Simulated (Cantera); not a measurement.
Cantera run, input and output.

```python
import numpy as np
import cantera as ct

gas = ct.Solution("gri30.yaml")
gas.TPX = 1100, 101325, {'C2H4': 0.017, 'O2': 0.0072, 'N2': 1}
reactor = ct.IdealGasConstPressureReactor(gas, energy="off", clone=False)
net = ct.ReactorNet([reactor])
net.rtol, net.atol = 1e-08, 1e-18
show = ['C2H4', 'O2', 'NO', 'CO', 'NO2']
times = np.geomspace(2e-06, 30, 12)

steps = ct.SolutionArray(gas, extra=["t"])
rows = []
print(f"{'t/s':>10s}{'T/K':>9s}{'P/Pa':>11s}" + "".join(f"{s:>11s}" for s in show))
for t in times:
    while net.time < t:
        t_next = net.step()
        steps.append(gas.state, t=t_next)
    rows.append([np.interp(t, steps.t, y) for y in (steps.T, steps.P, *steps(*show).X.T)])
    print(f"{t:10.3e}{rows[-1][0]:9.1f}{rows[-1][1]:11.4g}" + "".join(f"{x:11.3e}" for x in rows[-1][2:]))
rate = np.gradient(steps.T, steps.t)
print("integrator steps:", len(steps.t))
if steps.T.max() > steps.T[0] + 200:
    print(f"time of steepest temperature rise: {steps.t[rate.argmax()]:.4e} s")
gas.TPX = 1100, 101325, {'C2H4': 0.017, 'O2': 0.0072, 'N2': 1}
gas.equilibrate("TP")
print(f"equilibrium (TP): T = {gas.T:.1f} K  " + "  ".join(f"{s} {gas[s].X[0]:.3e}" for s in show))
```

Result:

```
       t/s      T/K       P/Pa       C2H4         O2         NO         CO        NO2
 2.000e-06   1100.0  1.013e+05  1.660e-02  7.030e-03  1.452e-28  1.672e-16  4.656e-39
 8.983e-06   1100.0  1.013e+05  1.660e-02  7.030e-03  4.065e-27  4.145e-15  6.270e-37
 4.034e-05   1100.0  1.013e+05  1.660e-02  7.030e-03  9.515e-26  4.900e-14  6.590e-35
 1.812e-04   1100.0  1.013e+05  1.660e-02  7.030e-03  2.059e-24  5.543e-13  7.895e-33
 8.138e-04   1100.0  1.013e+05  1.660e-02  7.030e-03  4.111e-23  8.931e-12  2.485e-30
 3.655e-03   1100.0  1.013e+05  1.660e-02  7.030e-03  8.674e-21  1.831e-09  1.507e-25
 1.642e-02   1100.0  1.013e+05  1.100e-02  1.477e-03  5.479e-10  6.415e-03  2.691e-11
 7.373e-02   1100.0  1.013e+05  9.462e-03  1.813e-04  1.464e-10  8.909e-03  2.134e-12
 3.311e-01   1100.0  1.013e+05  8.773e-03  1.919e-05  4.444e-11  9.485e-03  1.430e-13
 1.487e+00   1100.0  1.013e+05  7.978e-03  1.058e-06  2.389e-11  9.676e-03  5.335e-15
 6.680e+00   1100.0  1.013e+05  6.609e-03  2.935e-09  1.993e-11  9.713e-03  1.181e-17
 3.000e+01   1100.0  1.013e+05  4.637e-03  4.232e-18  1.760e-11  9.680e-03  4.935e-22
integrator steps: 2209
equilibrium (TP): T = 1100.0 K  C2H4 4.845e-04  O2 5.036e-31  NO 1.460e-19  CO 1.386e-02  NO2 6.482e-36
```

Model: GRI-Mech 3.0 (53 species, 325 reactions), integrated in Cantera. GRI-Mech 3.0 was tuned for natural gas; its chemistry of ethylene as a main component is partial and can be far from experiment. GRI-Mech 3.0 stops at C3 and has no aromatics, soot or wall deposition, so with more carbon than oxygen in the feed, carbon stays in small species such as C2H2 where larger ones or solid carbon would form.
